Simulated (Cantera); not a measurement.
Mixture: C2H4 : O2 : N2 = 1 : 7.32 : 27.5 (molar parts), at 35.0 bar, adiabatic and at constant pressure. Ignition delay is the time to a rise of 400 K.

Model: GRI-Mech 3.0 (53 species, 325 reactions), integrated in Cantera. GRI-Mech 3.0 was tuned for natural gas; its chemistry of ethylene as a main component is partial and can be far from experiment. The pressure lies above the range GRI-Mech 3.0 was tuned for (to about 10 atm).

What does this change do: O2 7.32 to 3.6 parts?


```csv
quantity,before,after
delay at 1050 K,11.3 ms,25.2 ms
delay at 1250 K,0.456 ms,0.533 ms
delay at 1450 K,15.0 µs,14.0 µs
delay at 1650 K,1.82 µs,1.87 µs
apparent activation energy between 1550 and 1750 K,150 kJ/mol,140 kJ/mol
```
